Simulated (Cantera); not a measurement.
Cantera with NASA thermochemical tables; ideal gases at 1 bar, condensed phases pure. Values are per mole of reaction as written; species without (g) are pure solids or liquids, kept so even where they would boil at 1 bar. NbO: taken at fixed stoichiometry.

Between 300 and 1698 K, where is each reaction favourable under standard conditions?
- Nb + N₂O(g) → 2 N(g) + NbO


- Nb + N₂O(g) → 2 N(g) + NbO: ΔG° is 415 kJ at 300 K and 258 kJ at 1698 K; it stays positive (K < 1). ΔH° is 460 kJ and ΔS° 119 J/K at 1698 K.
